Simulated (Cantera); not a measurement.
## Equilibrium for carbothermic reduction: SiO2 + C + N2 + CH4

Feed: 1 mol SiO2, 0.33 mol C, 12 mol N2, 2.9 mol CH4, at 2025 °C and 10.0 mbar.

Equilibrium computed with Cantera from the NASA thermochemical tables; the gas is ideal and each condensed phase is pure. Candidate condensed phases: C, C6H6, C7H8, C8H18, H2O, Si, SiC, SiO2, Si2N2O, Si3N4; 151 gas species. The tables' values for SiN are old estimates; treat these amounts as uncertain. Gases not in the tables: Si2H6 and higher silanes. Equilibrium is a limit: real reactors are often held back by kinetics, nucleation or transport.

```
Item                                  Value
--------------------------------  ---------
x(N2)                                 0.573
x(H2)                                 0.248
x(CO)                                0.0953
x(H)                                 0.0477
x(HCN)                               0.0154
x(Si)                                0.0131
x(SiC2)                             0.00180
x(SiO)                              0.00162
x(HNC)                              0.00140
n(C(graphite))                    0.168 mol
n(SiC(s))                         0.605 mol
gas amount                        20.63 mol
log10 activity of Si(l) (absent)      -0.85
```
